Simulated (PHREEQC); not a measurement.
Part of a PHREEQC output (ion-association model, phreeqc.dat) (species under 1e-09 mol/kgw left out):

```
Initial solution 1.

-----------------------------Solution composition------------------------------

	Elements           Molality       Moles

	Ca                7.700e-03   7.700e-03
	Cl                1.540e-02   1.540e-02
	Na                4.400e-01   4.400e-01
	P                 2.200e-01   2.200e-01

----------------------------Description of solution----------------------------

                                       pH  =   8.380      Charge balance
                                       pe  =   4.000
    Specific Conductance (µS/cm,  25°C)  = 24055
                        Density (g/cm³)  =   1.02478
                               Volume (L)  =   1.00713
                        Activity of water  =   0.989
                 Ionic strength (mol/kgw)  =   5.916e-01
                       Mass of water (kg)  =   1.000e+00
                 Total alkalinity (eq/kg)  =   2.200e-01
                       Temperature (°C)  =  25.00
                  Electrical balance (eq)  =   1.997e-13
 Percent error, 100*(Cat-|An|)/(Cat+|An|)  =   0.00
                               Iterations  =  11
                                  Total H  = 1.112324e+02
                                  Total O  = 5.638622e+01

----------------------------Distribution of species----------------------------

                                               Log       Log       Log    mole V
   Species          Molality    Activity  Molality  Activity     Gamma  cm³/mol

   OH-             3.878e-06   2.401e-06    -5.411    -5.620    -0.208     -2.77
   H+              5.493e-09   4.169e-09    -8.260    -8.380    -0.120      0.00
   H2O             5.551e+01   9.890e-01     1.744    -0.005     0.000     18.07
Ca            7.700e-03
   CaHPO4          3.523e-03   4.037e-03    -2.453    -2.394     0.059     (0)
   CaPO4-          3.358e-03   2.291e-03    -2.474    -2.640    -0.166     (0)
   Ca+2            8.007e-04   2.031e-04    -3.097    -3.692    -0.596    -16.76
   CaH2PO4+        1.854e-05   1.265e-05    -4.732    -4.898    -0.166     (0)
   CaOH+           1.082e-08   7.998e-09    -7.966    -8.097    -0.131     (0)
Cl            1.540e-02
   Cl-             1.540e-02   9.839e-03    -1.812    -2.007    -0.195     18.74
Na            4.400e-01
   Na+             4.096e-01   2.936e-01    -0.388    -0.532    -0.145     -0.56
   NaHPO4-         3.040e-02   2.075e-02    -1.517    -1.683    -0.166     75.63
P             2.200e-01
   HPO4-2          1.789e-01   3.625e-02    -0.747    -1.441    -0.693      9.49
   NaHPO4-         3.040e-02   2.075e-02    -1.517    -1.683    -0.166     75.63
   H2PO4-          3.566e-03   2.434e-03    -2.448    -2.614    -0.166     34.58
   CaHPO4          3.523e-03   4.037e-03    -2.453    -2.394     0.059     (0)
   CaPO4-          3.358e-03   2.291e-03    -2.474    -2.640    -0.166     (0)
   PO4-3           2.235e-04   3.920e-06    -3.651    -5.407    -1.756    -17.56
   CaH2PO4+        1.854e-05   1.265e-05    -4.732    -4.898    -0.166     (0)
   H3PO4           1.304e-09   1.494e-09    -8.885    -8.826     0.059     47.41

------------------------------Saturation indices-------------------------------

  Phase               SI** log IAP   log K(298 K,   1 atm)

  H2(g)           -24.81    -27.91   -3.10  H2
  H2O(g)           -1.51     -0.00    1.50  H2O
  Halite           -4.11     -2.54    1.57  NaCl
  Hydroxyapatite   14.15     10.73   -3.42  Ca5(PO4)3OH
  O2(g)           -33.68    -36.57   -2.89  O2

**For a gas, SI = log10(fugacity). Fugacity = pressure * phi / 1 atm.
  For ideal gases, phi = 1.
```

Task: What share of the Ca does its main species hold, and what mean charge does dissolved Ca carry?

Result: CaHPO4 holds 46 % of the Ca; over all its species the charge per Ca is -0.23.

Precipitation was switched off in this run. Examples of supersaturated solids here: Hydroxyapatite. Others may be too. Rows of some solids may be left out of the saturation table. The pe isn't typed and stays at its default of 4, so the indices of metals, sulfur and redox gases mean little. The printed conductance leaves out ions that have no diffusion coefficient in the database.
